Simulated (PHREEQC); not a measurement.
**Brine (model solution)**

A solution holds 2.4 mol KCl, 0.0077 mol Na2B4O7 and 0.71 mol KBr per kg of water, at 25 °C. Closed to the air; pH follows from the charge balance.

Equilibrium calculation in PHREEQC: Pitzer model, pitzer.dat.

Question: Give the saturation index SI = log(IAP/K) of KB5O8:4H2O (KB5O8:4H2O), NaBO2:4H2O (NaBO2:4H2O), Boric_acid,s (B(OH)3), K2B4O7:4H2O (K2B4O7:4H2O), Sylvite (KCl), Halite (NaCl), before anything precipitates. Which could form?

Answer: KB5O8:4H2O -5.32; NaBO2:4H2O -4.67; Boric_acid,s -1.98; K2B4O7:4H2O -3.34; Sylvite -0.51; Halite -3.42. All of them are undersaturated. (pH 9.04.)

In brines, pH and single-ion activities rest on the MacInnes convention.

A positive SI says that a solid can form, not how fast.
